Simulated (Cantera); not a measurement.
What does this Cantera script print?

```python
import numpy as np
import cantera as ct

gas_names = """
    Fe FeO Fe(OH)2 H HO2 H2 H2O H2O2 O OH O2 O3
""".split()
cond_names = """
    Fe(a) Fe(c) Fe(d) Fe(L) FeO(s) FeO(L) Fe(OH)2(s) Fe(OH)3(s) Fe2O3(s) Fe3O4(s) H2O(s) H2O(L)
""".split()


def load(file, names, dense=False):
    # The tables refer to 1 bar. Condensed volumes are neglected.
    table = {s.name: s for s in ct.Species.list_from_file(file)}
    out = []
    for n in names:
        d = dict(table[n].input_data)
        d["thermo"] = dict(d["thermo"], **{"reference-pressure": 1e5})
        if dense:
            d["equation-of-state"] = {"model": "constant-volume", "density": "1e6 g/cm^3"}
        out.append(ct.Species.from_dict(d))
    return out


gas = ct.Solution(thermo="ideal-gas", species=load("nasa_gas.yaml", gas_names))
cond = {s.name: ct.Solution(thermo="fixed-stoichiometry", species=[s], name=s.name)
        for s in load("nasa_condensed.yaml", cond_names, dense=True)}
atoms = {
    'Fe2O3': {'Fe': 2, 'O': 3},
    'O2': {'O': 2},
    'H2O': {'H': 2, 'O': 1},
}
top_T = {'Fe2O3(s)': 1830, 'Fe3O4(s)': 1870}  # K; cautious upper limits of use, not melting points


def equilibrate(T, P, feed):
    n = {}
    for name, mol in feed.items():
        for a, k in atoms[name].items():
            n[a] = n.get(a, 0.0) + k * mol
    gas.TPX = T, P, n
    mass = sum(n.values()) * gas.mean_molecular_weight
    gas.equilibrate("TP")
    valid = [c for c in cond.values() if c.min_temp <= T <= top_T.get(c.name, c.max_temp)]
    mix = ct.Mixture([(gas, mass / gas.mean_molecular_weight)] + [(c, 0.0) for c in valid])
    mix.T, mix.P = T, P
    mix.equilibrate("TP", solver="vcs", rtol=1e-11, max_steps=5000)
    return mix


results = []
P = 12000  # Pa
for T in [1150, 1200, 1250, 1300, 1350, 1400, 1450, 1500, 1550, 1600, 1650, 1700]:
    for m in [0.93, 1.2, 1.5, 1.9, 2.5, 3.1, 4, 5.1, 6.5, 8.2]:
        feed = {'Fe2O3': 1, 'O2': m, 'H2O': 9.5}  # mol
        mix = equilibrate(T, P, feed)
        results.append((T, P, feed, dict(zip(mix.species_names, mix.species_moles))))

for T, P, feed, n in results:
    print(f"{T:7g} {feed['O2']:10.4g}  " + (" + ".join(c for c in cond_names if n.get(c, 0) > 1e-12) or "gas only"))
```

Output:

```
   1150       0.93  Fe2O3(s)
   1150        1.2  Fe2O3(s)
   1150        1.5  Fe2O3(s)
   1150        1.9  Fe2O3(s)
   1150        2.5  Fe2O3(s)
   1150        3.1  Fe2O3(s)
   1150          4  Fe2O3(s)
   1150        5.1  Fe2O3(s)
   1150        6.5  Fe2O3(s)
   1150        8.2  Fe2O3(s)
   1200       0.93  Fe2O3(s)
   1200        1.2  Fe2O3(s)
   1200        1.5  Fe2O3(s)
   1200        1.9  Fe2O3(s)
   1200        2.5  Fe2O3(s)
   1200        3.1  Fe2O3(s)
   1200          4  Fe2O3(s)
   1200        5.1  Fe2O3(s)
   1200        6.5  Fe2O3(s)
   1200        8.2  Fe2O3(s)
   1250       0.93  Fe2O3(s)
   1250        1.2  Fe2O3(s)
   1250        1.5  Fe2O3(s)
   1250        1.9  Fe2O3(s)
   1250        2.5  Fe2O3(s)
   1250        3.1  Fe2O3(s)
   1250          4  Fe2O3(s)
   1250        5.1  Fe2O3(s)
   1250        6.5  Fe2O3(s)
   1250        8.2  Fe2O3(s)
   1300       0.93  Fe2O3(s)
   1300        1.2  Fe2O3(s)
   1300        1.5  Fe2O3(s)
   1300        1.9  Fe2O3(s)
   1300        2.5  Fe2O3(s)
   1300        3.1  Fe2O3(s)
   1300          4  Fe2O3(s)
   1300        5.1  Fe2O3(s)
   1300        6.5  Fe2O3(s)
   1300        8.2  Fe2O3(s)
   1350       0.93  Fe2O3(s)
   1350        1.2  Fe2O3(s)
   1350        1.5  Fe2O3(s)
   1350        1.9  Fe2O3(s)
   1350        2.5  Fe2O3(s)
   1350        3.1  Fe2O3(s)
   1350          4  Fe2O3(s)
   1350        5.1  Fe2O3(s)
   1350        6.5  Fe2O3(s)
   1350        8.2  Fe2O3(s)
   1400       0.93  Fe2O3(s)
   1400        1.2  Fe2O3(s)
   1400        1.5  Fe2O3(s)
   1400        1.9  Fe2O3(s)
   1400        2.5  Fe2O3(s)
   1400        3.1  Fe2O3(s)
   1400          4  Fe2O3(s)
   1400        5.1  Fe2O3(s)
   1400        6.5  Fe2O3(s)
   1400        8.2  Fe2O3(s)
   1450       0.93  Fe2O3(s)
   1450        1.2  Fe2O3(s)
   1450        1.5  Fe2O3(s)
   1450        1.9  Fe2O3(s)
   1450        2.5  Fe2O3(s)
   1450        3.1  Fe2O3(s)
   1450          4  Fe2O3(s)
   1450        5.1  Fe2O3(s)
   1450        6.5  Fe2O3(s)
   1450        8.2  Fe2O3(s)
   1500       0.93  Fe2O3(s)
   1500        1.2  Fe2O3(s)
   1500        1.5  Fe2O3(s)
   1500        1.9  Fe2O3(s)
   1500        2.5  Fe2O3(s)
   1500        3.1  Fe2O3(s)
   1500          4  Fe2O3(s)
   1500        5.1  Fe2O3(s)
   1500        6.5  Fe2O3(s)
   1500        8.2  Fe2O3(s)
   1550       0.93  Fe3O4(s)
   1550        1.2  Fe3O4(s)
   1550        1.5  Fe2O3(s) + Fe3O4(s)
   1550        1.9  Fe2O3(s)
   1550        2.5  Fe2O3(s)
   1550        3.1  Fe2O3(s)
   1550          4  Fe2O3(s)
   1550        5.1  Fe2O3(s)
   1550        6.5  Fe2O3(s)
   1550        8.2  Fe2O3(s)
   1600       0.93  Fe3O4(s)
   1600        1.2  Fe3O4(s)
   1600        1.5  Fe3O4(s)
   1600        1.9  Fe3O4(s)
   1600        2.5  Fe3O4(s)
   1600        3.1  Fe3O4(s)
   1600          4  Fe3O4(s)
   1600        5.1  Fe3O4(s)
   1600        6.5  Fe3O4(s)
   1600        8.2  Fe2O3(s)
   1650       0.93  Fe3O4(s)
   1650        1.2  Fe3O4(s)
   1650        1.5  Fe3O4(s)
   1650        1.9  Fe3O4(s)
   1650        2.5  Fe3O4(s)
   1650        3.1  Fe3O4(s)
   1650          4  Fe3O4(s)
   1650        5.1  Fe3O4(s)
   1650        6.5  Fe3O4(s)
   1650        8.2  Fe3O4(s)
   1700       0.93  Fe3O4(s)
   1700        1.2  Fe3O4(s)
   1700        1.5  Fe3O4(s)
   1700        1.9  Fe3O4(s)
   1700        2.5  Fe3O4(s)
   1700        3.1  Fe3O4(s)
   1700          4  Fe3O4(s)
   1700        5.1  Fe3O4(s)
   1700        6.5  Fe3O4(s)
   1700        8.2  Fe3O4(s)
```

These are equilibrium values from Cantera (NASA tables, ideal gas, pure condensed phases), not measurements of a reactor. Mutual solubility and eutectic melting of coexisting phases are not modelled.
